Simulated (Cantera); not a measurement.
## Stirred combustor or abatement burner

A perfectly stirred reactor is fed with C2H4 : O2 : N2 = 1 : 4.76 : 21.9 (molar parts), equivalence ratio 0.63, at 1.01 bar; it is adiabatic with a 525 K inlet, and is followed from long to short residence time, starting on the burning branch (τ in s: 0.16, 0.071, 0.031, 0.014, 0.006, 0.0026, 0.0011, 0.0005, 0.00022, 9.5e-05, 4.2e-05).

Detailed kinetics in Cantera: GRI-Mech 3.0 (53 species, 325 reactions). GRI-Mech 3.0 was tuned for natural gas; its chemistry of ethylene as a main component is partial and can be far from experiment.

| τ (s) | T (K) | x C2H4 | x O2 | x H | x CO | x CH2CO | x NO |
|---|---|---|---|---|---|---|---|
| 0.16 | 1850 | 2.95e-6 | 0.0635 | 2.52e-5 | 0.000552 | 1.43e-6 | 6.71e-5 |
| 0.071 | 1844 | 4.81e-6 | 0.0636 | 5.25e-5 | 0.000908 | 2.57e-6 | 5.33e-5 |
| 0.031 | 1835 | 7.74e-6 | 0.0637 | 0.000113 | 0.00151 | 4.53e-6 | 4.18e-5 |
| 0.014 | 1822 | 1.21e-5 | 0.0639 | 0.000231 | 0.00243 | 7.59e-6 | 3.26e-5 |
| 0.0060 | 1800 | 1.96e-5 | 0.0644 | 0.000481 | 0.00393 | 1.28e-5 | 2.52e-5 |
| 0.0026 | 1769 | 3.25e-5 | 0.0652 | 0.000937 | 0.00612 | 2.08e-5 | 2.06e-5 |
| 0.0011 | 1724 | 5.77e-5 | 0.0666 | 0.00171 | 0.00938 | 3.43e-5 | 1.72e-5 |
| 0.00050 | 1668 | 0.000107 | 0.0688 | 0.00265 | 0.0138 | 5.58e-5 | 1.36e-5 |
| 0.00022 | 1592 | 0.000241 | 0.0732 | 0.00350 | 0.0210 | 0.000103 | 8.38e-6 |
| 9.5e-5 | 1453 | 0.00111 | 0.0856 | 0.00269 | 0.0352 | 0.000326 | 1.83e-6 |
| 4.2e-5 | 525 | 0.0362 | 0.172 | <1e-12 | <1e-12 | <1e-12 | <1e-12 |
x: mole fraction; the columns are a selection and need not sum to one.
